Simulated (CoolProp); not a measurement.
The fluid at 445.96 K and 8.33 MPa flows at 0.4 m/s in a round tube of 50 mm bore and 45 µm roughness, fully developed (64/Re and Nu = 3.66 if laminar; Colebrook and Gnielinski if turbulent). The same conditions are run with several fluids, on thermodynamics alone (safety and materials aside).

The numbers come from the reference Helmholtz-energy equation of state of each fluid (R404A: Lemmon 2003; CHF3 (R23): Penoncello 2003; R227EA: Lemmon 2016; isobutane: Bücker 2006; R410A: Lemmon 2003) in CoolProp. Blends and air are pseudo-pure fits.

Problem. Rank R404A, CHF3 (R23), R227EA, isobutane, R410A by Reynolds number, highest first.

Solution. R227EA (316000), R404A (214000), R410A (174000), isobutane (161000), CHF3 (R23) (149000)

```csv
fluid,Darcy friction factor,pressure drop (Pa/m),heat-transfer coefficient (W/(m² K)),mass flow (kg/h)
R404A,0.0205,10.2,442,881
CHF3 (R23),0.0211,6.07,224,509
R227EA,0.0201,21.5,811,1890
isobutane,0.0209,10.8,837,915
R410A,0.0208,7.13,303,605
```

Transport values come from each fluid's own correlations; those of R227EA are estimates that may be off by 10 % or more.
